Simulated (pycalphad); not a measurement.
All values are pycalphad results on the COST 507 light-alloy database (1999) (1 atm), not direct measurements. The database dates from 1999; later assessments differ in places, in temperatures and in the compounds included. Amounts are mole fractions of atoms.

### Question
Give the equilibrium state of Mg-1.02Cu-0.8Si (at.%) at 850 K.

### Answer
hcp, fraction 0.850, with 0.03 Cu, <0.01 Si at.%; liquid, fraction 0.133, with 7.5 Cu, 1.7 Si at.%; MG2SI, fraction 0.017, with no Cu, 33.3 Si at.%.

### Question
Give the equilibrium state of Mg-1.02Cu-0.8Si (at.%) at 530 K.

### Answer
```
T = 530.00 K, P = 101325 Pa, N = 1 mol of atoms
G = -19904 J/mol, H = 5255 J/mol, S = 47.47 J/(mol K)  (SER reference)
chemical potentials (J/mol): Mg -19197, Cu -47038, Si -72101
phase             fraction      x(Mg)      x(Cu)      x(Si)
HCP_A3              0.9454     1.0000    1.4e-05   8.45e-10
CUMG2               0.0306     0.6667     0.3333       none
MG2SI               0.0240     0.6667       none     0.3333
```

Database names, with the compositions (at.%) that they take in these runs: MG2SI: Mg 67 Si 33; CUMG2: Mg 67 Cu 33. HCP_A3 is hcp. An entry "none" or "no" means that the model of the phase leaves that element out.
